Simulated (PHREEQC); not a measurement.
Part of a PHREEQC output (ion-association model, phreeqc.dat) (species under 1e-09 mol/kgw left out):

```
Initial solution 1.

-----------------------------Solution composition------------------------------

	Elements           Molality       Moles

	F                 5.580e-02   5.580e-02
	N(-3)             3.800e-03   3.800e-03

----------------------------Description of solution----------------------------

                                       pH  =   2.453      Charge balance
                                       pe  =   4.000
    Specific Conductance (µS/cm,  48°C)  = 2908
                        Density (g/cm³)  =   0.98939
                               Volume (L)  =   1.01192
                        Activity of water  =   0.999
                 Ionic strength (mol/kgw)  =   7.638e-03
                       Mass of water (kg)  =   1.000e+00
                 Total alkalinity (eq/kg)  =  -5.200e-02
                       Temperature (°C)  =  48.00
                  Electrical balance (eq)  =  -8.924e-13
 Percent error, 100*(Cat-|An|)/(Cat+|An|)  =  -0.00
                               Iterations  =   8
                                  Total H  = 1.110796e+02
                                  Total O  = 5.550622e+01

----------------------------Distribution of species----------------------------

                                               Log       Log       Log    mole V
   Species          Molality    Activity  Molality  Activity     Gamma  cm³/mol

   H+              3.838e-03   3.525e-03    -2.416    -2.453    -0.037      0.00
   H2O             5.551e+01   9.989e-01     1.744    -0.000     0.000     18.22
F             5.580e-02
   HF              4.688e-02   4.696e-02    -1.329    -1.328     0.001     13.28
   F-              6.353e-03   5.764e-03    -2.197    -2.239    -0.042     -1.40
   HF2-            1.285e-03   1.168e-03    -2.891    -2.933    -0.042     22.67
N(-3)         3.800e-03
   NH4+            3.800e-03   3.439e-03    -2.420    -2.464    -0.043     18.34
   NH3             2.496e-09   2.500e-09    -8.603    -8.602     0.001     24.87

------------------------------Saturation indices-------------------------------

  Phase               SI** log IAP   log K(321 K,   1 atm)

  H2(g)           -13.01    -16.15   -3.14  H2
  H2O(g)           -0.96     -0.00    0.96  H2O
  NH3(g)           -9.96     -8.60    1.36  NH3
  O2(g)           -50.17    -53.19   -3.02  O2

**For a gas, SI = log10(fugacity). Fugacity = pressure * phi / 1 atm.
  For ideal gases, phi = 1.
```

### Question
What share of the F does its main species hold, and what mean charge does dissolved F carry?

### Answer
HF holds 84 % of the F; over all its species the charge per F is -0.14.

This is a speciation only: nothing precipitates in the calculation. Away from 25 °C the constants follow the database's enthalpies or fits; those with neither stay at their 25 °C values. Rows of some solids may be left out of the saturation table. The pe isn't typed and stays at its default of 4, so the indices of metals, sulfur and redox gases mean little. The printed conductance leaves out ions that have no diffusion coefficient in the database. Solids whose constants lack an enthalpy keep their 25 °C log K in the table.
